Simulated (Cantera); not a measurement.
## Premixed flame

A freely propagating, adiabatic, planar premixed flame of CH₄ : O₂ : N₂ = 1 : 1.54 : 7.08 (molar parts), equivalence ratio 1.3, unburnt at 600 K and 1.00 bar; multicomponent+Soret transport, grid criteria slope 0.08 and curve 0.16, no radiation.

Detailed kinetics in Cantera: GRI-Mech 3.0 (53 species, 325 reactions). Burning velocities carry a grid error of a few per cent, more on coarse grids.

```tsv
z (mm)	T (K)	u (m/s)	x CH₄	x O₂	x CH₂O	x H₂O₂	x HCN	x H₂
-1.54	600	0.656	0.104	0.160	1.95e-7	1.11e-8	<1e-8	0.00190
-1.03	605	0.663	0.103	0.159	3.76e-6	1.51e-7	1.25e-8	0.00490
-0.772	623	0.685	0.101	0.158	2.28e-5	7.10e-7	7.89e-8	0.00830
-0.514	724	0.801	0.0919	0.150	0.000182	3.68e-6	7.18e-7	0.0148
-0.257	1130	1.27	0.0617	0.113	0.000819	8.89e-6	5.29e-6	0.0270
-0.129	1484	1.69	0.0337	0.0742	0.000902	4.02e-6	1.16e-5	0.0348
0	1807	2.08	0.00884	0.0329	0.000451	9.26e-7	2.22e-5	0.0393
0.129	1954	2.26	0.000960	0.0103	0.000102	1.81e-7	2.82e-5	0.0379
0.257	1992	2.30	7.12e-5	0.00325	1.15e-5	7.94e-8	2.16e-5	0.0364
0.514	2012	2.31	6.28e-7	0.000887	1.40e-7	5.67e-8	9.34e-6	0.0368
1.03	2031	2.33	<1e-8	0.000499	<1e-8	4.20e-8	2.18e-6	0.0375
2.06	2052	2.35	<1e-8	0.000283	<1e-8	2.73e-8	2.81e-7	0.0377
4.12	2071	2.37	<1e-8	0.000125	<1e-8	1.44e-8	2.62e-8	0.0378
```
x: mole fraction of selected species; z is measured from the peak of heat release.

The laminar burning velocity comes out as 65.4 cm/s, the thermal thickness comes out as 0.514 mm and the peak x(CH₂O) is 0.000944. The peak x(H₂O₂) is 8.90e-6. The peak x(HCN) comes out as 2.84e-5 and the peak x(H₂) is 0.0394.
